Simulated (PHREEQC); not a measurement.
0.17 mol of Pyrite (FeS2) reacts with 1 kg of water at 25 °C by the database's rate law, with log area -0.2 (m² per mol), exponents 0.67, 0.5 (O2) and -0.11 (H+). Oxygen is held at 0.21 atm. No CO2 enters from the air. The run lets Hematite precipitate or redissolve, and no other solid.

All values are PHREEQC results (ion-association model, phreeqc.dat), not measurements.

Problem. Predict pH, dissolved S (mol/kgw) at time (s) = 200, 126000.

Solution. 
```tsv
time (s)	pH	dissolved S (mol/kgw)
200	6.89	2.59e-8
126000	4.69	1.03e-5
```
